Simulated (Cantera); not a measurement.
A perfectly stirred reactor is fed with C2H4 : O2 : N2 = 1 : 3.45 : 13 (molar parts), equivalence ratio 0.87, at 1.01 bar; it is adiabatic with a 775 K inlet, and is followed from long to short residence time, starting on the burning branch (τ in s: 0.024, 0.0091, 0.0035, 0.0013, 0.0005, 0.00019, 7.2e-05, 2.7e-05, 1e-05).

Cantera simulation using GRI-Mech 3.0 (53 species, 325 reactions); the numbers are that mechanism's predictions, not measurements. GRI-Mech 3.0 was tuned for natural gas; its chemistry of ethylene as a main component is partial and can be far from experiment.

What does this change do: 1.7 parts H2O added?


```tsv
quantity	before	after
blow-out, bracketed by the residence times tried	burning at 27.0 µs, out at 10.0 µs	burning at 27.0 µs, out at 10.0 µs
x(C2H4) at τ = 24.0 ms	1.63e-6	2.28e-6
x(O2) at τ = 24.0 ms	0.0314	0.0275
x(CH2O) at τ = 24.0 ms	2.33e-7	3.21e-7
x(CH2) at τ = 24.0 ms	1.40e-7	1.61e-7
x(N2O) at τ = 24.0 ms	4.38e-7	2.98e-7
x(C2H4) at τ = 0.500 ms	3.91e-5	5.18e-5
x(O2) at τ = 0.500 ms	0.0423	0.0377
x(CH2O) at τ = 0.500 ms	5.12e-6	6.41e-6
x(CH2) at τ = 0.500 ms	2.67e-6	3.15e-6
x(N2O) at τ = 0.500 ms	1.97e-7	1.71e-7
```
